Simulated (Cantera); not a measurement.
## Premixed flame

A freely propagating, adiabatic, planar premixed flame of 7.84 % C₂H₆, 19.6 % O₂, 72.5 % N₂, equivalence ratio 1.4, unburnt at 325 K and 31000 Pa; mixture-averaged transport, grid criteria slope 0.08 and curve 0.16, no radiation.

Model: GRI-Mech 3.0 (53 species, 325 reactions), integrated in Cantera. Burning velocities carry a grid error of a few per cent, more on coarse grids.

```tsv
z (mm)	T (K)	u (m/s)	x C₂H₆	x O₂	x H₂	x C₂H	x CH₄	x H₂O₂
-3.81	325	0.418	0.0783	0.196	0.00201	<1e-8	6.04e-7	2.99e-8
-2.54	327	0.422	0.0779	0.195	0.00666	<1e-8	1.01e-5	5.73e-7
-1.90	338	0.439	0.0773	0.193	0.0130	<1e-8	5.89e-5	3.64e-6
-1.27	436	0.576	0.0743	0.183	0.0260	<1e-8	0.000507	2.95e-5
-0.635	945	1.30	0.0495	0.134	0.0443	<1e-8	0.00315	7.05e-5
-0.317	1363	1.93	0.0204	0.0870	0.0528	4.00e-8	0.00528	2.92e-5
0	1720	2.50	0.00142	0.0401	0.0562	1.90e-6	0.00380	1.26e-6
0.317	1893	2.76	8.76e-6	0.0139	0.0538	3.83e-6	0.000834	1.41e-7
0.635	1947	2.83	5.29e-8	0.00452	0.0522	1.58e-6	0.000122	3.52e-8
1.27	1970	2.86	<1e-8	0.000821	0.0528	1.26e-7	3.63e-6	2.05e-8
2.54	1981	2.87	<1e-8	0.000401	0.0542	<1e-8	2.91e-8	1.71e-8
5.08	1992	2.88	<1e-8	0.000311	0.0546	<1e-8	<1e-8	1.41e-8
10.2	2008	2.90	<1e-8	0.000212	0.0548	<1e-8	<1e-8	1.04e-8
```
x: mole fraction of selected species; z is measured from the peak of heat release.

The laminar burning velocity comes out as 41.7 cm/s. The thermal thickness is 1.27 mm, the peak x(H₂) comes out as 0.0563 and the peak x(C₂H) comes out as 4.03e-6. The peak x(CH₄) is 0.00546 and the peak x(H₂O₂) is 7.18e-5.
